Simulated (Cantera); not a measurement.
Adiabatic ignition

An adiabatic, constant-volume homogeneous reactor starts with 5.31 % C₂H₄, 19.9 % O₂, 74.8 % N₂, at 1625 K and 53000 Pa.

Model: GRI-Mech 3.0 (53 species, 325 reactions), integrated in Cantera. GRI-Mech 3.0 was tuned for natural gas; its chemistry of ethylene as a main component is partial and can be far from experiment.

| t (s) | T (K) | P (bar) | x C₂H₄ | x O₂ | x C₂H | x HCO | x NO |
|---|---|---|---|---|---|---|---|
| 1.00e-6 | 1625 | 0.530 | 0.0530 | 0.199 | <1e-12 | 6.19e-10 | <1e-12 |
| 3.32e-6 | 1625 | 0.530 | 0.0530 | 0.199 | <1e-12 | 3.26e-9 | <1e-12 |
| 1.10e-5 | 1625 | 0.530 | 0.0530 | 0.199 | 7.13e-12 | 7.13e-8 | <1e-12 |
| 3.67e-5 | 1938 | 0.651 | 0.0197 | 0.156 | 1.67e-5 | 0.000272 | 1.70e-7 |
| 0.000122 | 2753 | 0.958 | <1e-12 | 0.0552 | <1e-12 | 5.17e-8 | 0.00108 |
| 0.000405 | 2883 | 0.993 | <1e-12 | 0.0518 | <1e-12 | 4.72e-8 | 0.00663 |
| 0.00134 | 2880 | 0.991 | <1e-12 | 0.0480 | <1e-12 | 4.64e-8 | 0.0160 |
| 0.00446 | 2878 | 0.990 | <1e-12 | 0.0471 | <1e-12 | 4.62e-8 | 0.0183 |
| 0.0148 | 2878 | 0.990 | <1e-12 | 0.0470 | <1e-12 | 4.62e-8 | 0.0183 |
| 0.0493 | 2878 | 0.990 | <1e-12 | 0.0470 | <1e-12 | 4.62e-8 | 0.0183 |
| 0.164 | 2878 | 0.990 | <1e-12 | 0.0470 | <1e-12 | 4.62e-8 | 0.0183 |
| 0.544 | 2878 | 0.990 | <1e-12 | 0.0470 | <1e-12 | 4.62e-8 | 0.0183 |
| 1.81 | 2878 | 0.990 | <1e-12 | 0.0470 | <1e-12 | 4.62e-8 | 0.0183 |
| 6.00 | 2878 | 0.990 | <1e-12 | 0.0470 | <1e-12 | 4.62e-8 | 0.0183 |
x: mole fraction; the columns are a selection and need not sum to one.

```yaml
time_of_steepest_temperature_rise: 39.8 µs
temperature at 6.00 s: 2878 K
equilibrium_temperature: 2878 K
x(C₂H₄) at 6.00 s: <1e-12 (gas-phase equilibrium <1e-12)
x(O₂) at 6.00 s: 0.0470 (gas-phase equilibrium 0.0470)
x(C₂H) at 6.00 s: <1e-12 (gas-phase equilibrium <1e-12)
```
